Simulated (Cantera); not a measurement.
Source: NASA polynomial tables (part measured, part estimated), evaluated in Cantera. Values are per mole of reaction as written; species without (g) are pure solids or liquids, kept so even where they would boil at 1 bar. NbO: taken at fixed stoichiometry.

OH(g) + Nb ⇌ H(g) + NbO, with ΔH° = -241.0 kJ and ΔS° = -59.4 J/K at 300 K.

Question: How far is the shortcut ΔG° ≈ ΔH°(300 K) − T·ΔS°(300 K) from the full temperature-dependent value at 1048, 1123, 1198, 1273, 1348, 1423, 1498, 1573, 1648, 1723, 1798 K?

Answer: 
| T (K) | shortcut (kJ) | full (kJ) | difference (kJ) | difference in log10 K |
|---|---|---|---|---|
| 1048 | -178.7 | -184.7 | 5.9 | -0.30 |
| 1123 | -174.3 | -181.3 | 7.0 | -0.33 |
| 1198 | -169.8 | -178.1 | 8.2 | -0.36 |
| 1273 | -165.4 | -174.8 | 9.5 | -0.39 |
| 1348 | -160.9 | -171.7 | 10.8 | -0.42 |
| 1423 | -156.5 | -168.6 | 12.1 | -0.44 |
| 1498 | -152.0 | -165.5 | 13.5 | -0.47 |
| 1573 | -147.6 | -162.5 | 15.0 | -0.50 |
| 1648 | -143.1 | -159.6 | 16.5 | -0.52 |
| 1723 | -138.7 | -156.7 | 18.0 | -0.55 |
| 1798 | -134.2 | -153.8 | 19.6 | -0.57 |
The shortcut ignores the heat-capacity change of the reaction.
